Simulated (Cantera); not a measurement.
A closed system holds: 1 mol CHF3, 1.2 mol F2, at 2025 K and 1000 Pa.

Cantera equilibrium calculation (NASA polynomials, part measured and part estimated; ideal gas, pure solids and liquids). Candidate condensed phases: C, C6H6, C7H8, C8H18; 95 gas species. Gases not in the tables: C2F6 and larger saturated fluorocarbons. Rates play no part.

Base state: HF 0.413, CF4 0.408, F 0.174, CF2 0.00377, CF3 0.00115 (mole fractions); condensed: gas only.

**Question.** What changes in the equilibrium state with this change: pressure from 1000 Pa to 10000 Pa?

**Answer.** 
```json
[
 {"species": "HF", "before": "0.413", "after": "0.417"},
 {"species": "CF4", "before": "0.408", "after": "0.416"},
 {"species": "F", "before": "0.174", "after": "0.167"},
 {"species": "CF2", "before": "0.00377", "after": "4.18e-5"},
 {"species": "CF3", "before": "0.00115", "after": "0.000122"},
 {"species": "F2", "before": "1.24e-6", "after": "1.14e-5"}
]
```
